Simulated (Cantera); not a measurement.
Standard-state values (1 bar) from the NASA 1993 polynomials, evaluated with Cantera. Values are per mole of reaction as written; species without (g) are pure solids or liquids, kept so even where they would boil at 1 bar.

COS(g) + 5 K₂CO₃ = 6 CO₂(g) + 8 K(g) + K₂SO₄, with ΔH° = 2802.4 kJ and ΔS° = 1731.1 J/K at 300 K.

**Question.** How far is the shortcut ΔG° ≈ ΔH°(300 K) − T·ΔS°(300 K) from the full temperature-dependent value at 1175, 1200, 1225, 1250, 1275, 1300 K?

**Answer.** 
```json
[
 {"T (K)": "1175", "shortcut (kJ)": "768.4", "full (kJ)": "882.2", "difference (kJ)": "-113.9", "difference in log10 K": "5.06", "condensed phases": "K₂CO₃(l), K₂SO₄(s)"},
 {"T (K)": "1200", "shortcut (kJ)": "725.1", "full (kJ)": "848.5", "difference (kJ)": "-123.4", "difference in log10 K": "5.37", "condensed phases": "K₂CO₃(l), K₂SO₄(s)"},
 {"T (K)": "1225", "shortcut (kJ)": "681.8", "full (kJ)": "814.9", "difference (kJ)": "-133.1", "difference in log10 K": "5.67", "condensed phases": "K₂CO₃(l), K₂SO₄(s)"},
 {"T (K)": "1250", "shortcut (kJ)": "638.5", "full (kJ)": "781.5", "difference (kJ)": "-143.0", "difference in log10 K": "5.97", "condensed phases": "K₂CO₃(l), K₂SO₄(s)"},
 {"T (K)": "1275", "shortcut (kJ)": "595.3", "full (kJ)": "748.3", "difference (kJ)": "-153.1", "difference in log10 K": "6.27", "condensed phases": "K₂CO₃(l), K₂SO₄(s)"},
 {"T (K)": "1300", "shortcut (kJ)": "552.0", "full (kJ)": "715.3", "difference (kJ)": "-163.4", "difference in log10 K": "6.56", "condensed phases": "K₂CO₃(l), K₂SO₄(s)"}
]
```
The shortcut ignores heat capacities and the phase changes listed.
